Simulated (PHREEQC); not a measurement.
PHREEQC input (ion-association model, phreeqc.dat):

```
SOLUTION 1
  temp 25
  units mol/kgw
  pH 7 charge
  P 0.0508
  Na 0.046
  K 0.0096
END
```

Output:

```
Initial solution 1.

-----------------------------Solution composition------------------------------

	Elements           Molality       Moles

	K                 9.600e-03   9.600e-03
	Na                4.600e-02   4.600e-02
	P                 5.080e-02   5.080e-02

----------------------------Description of solution----------------------------

                                       pH  =   5.937      Charge balance
                                       pe  =   4.000
    Specific Conductance (µS/cm,  25°C)  = 4190
                        Density (g/cm³)  =   1.00177
                               Volume (L)  =   1.00458
                        Activity of water  =   0.998
                 Ionic strength (mol/kgw)  =   5.998e-02
                       Mass of water (kg)  =   1.000e+00
                 Total alkalinity (eq/kg)  =   4.800e-03
                       Temperature (°C)  =  25.00
                  Electrical balance (eq)  =  -3.987e-11
 Percent error, 100*(Cat-|An|)/(Cat+|An|)  =  -0.00
                               Iterations  =   8
                                  Total H  = 1.111092e+02
                                  Total O  = 5.570942e+01

----------------------------Distribution of species----------------------------

                                               Log       Log       Log    mole V
   Species          Molality    Activity  Molality  Activity     Gamma  cm³/mol

   H+              1.366e-06   1.156e-06    -5.865    -5.937    -0.072      0.00
   OH-             1.094e-08   8.740e-09    -7.961    -8.058    -0.097     -3.84
   H2O             5.551e+01   9.982e-01     1.744    -0.001     0.000     18.07
H(0)          1.866e-23
   H2              9.330e-24   9.460e-24   -23.030   -23.024     0.006     28.61
K             9.600e-03
   K+              9.563e-03   7.657e-03    -2.019    -2.116    -0.097      9.19
   KHPO4-          3.687e-05   3.017e-05    -4.433    -4.520    -0.087     38.38
Na            4.600e-02
   Na+             4.582e-02   3.732e-02    -1.339    -1.428    -0.089     -1.18
   NaHPO4-         1.797e-04   1.471e-04    -3.745    -3.832    -0.087     37.83
   NaOH            3.217e-20   3.262e-20   -19.493   -19.487     0.006     (0)
O(0)          0.000e+00
   O2              0.000e+00   0.000e+00   -46.339   -46.333     0.006     30.40
P             5.080e-02
   H2PO4-          4.599e-02   3.763e-02    -1.337    -1.424    -0.087     33.48
   HPO4-2          4.591e-03   2.021e-03    -2.338    -2.694    -0.356      7.52
   NaHPO4-         1.797e-04   1.471e-04    -3.745    -3.832    -0.087     37.83
   KHPO4-          3.687e-05   3.017e-05    -4.433    -4.520    -0.087     38.38
   H3PO4           6.317e-06   6.405e-06    -5.200    -5.194     0.006     47.41
   PO4-3           5.587e-09   7.883e-10    -8.253    -9.103    -0.850    -21.49

------------------------------Saturation indices-------------------------------

  Phase               SI** log IAP   log K(298 K,   1 atm)

  H2(g)           -19.92    -23.02   -3.10  H2
  H2O(g)           -1.50     -0.00    1.50  H2O
  O2(g)           -43.44    -46.33   -2.89  O2

**For a gas, SI = log10(fugacity). Fugacity = pressure * phi / 1 atm.
  For ideal gases, phi = 1.
```

This is a speciation only: nothing precipitates in the calculation. Rows of some solids may be left out of the saturation table. The pe isn't typed and stays at its default of 4, so the indices of metals, sulfur and redox gases mean little.
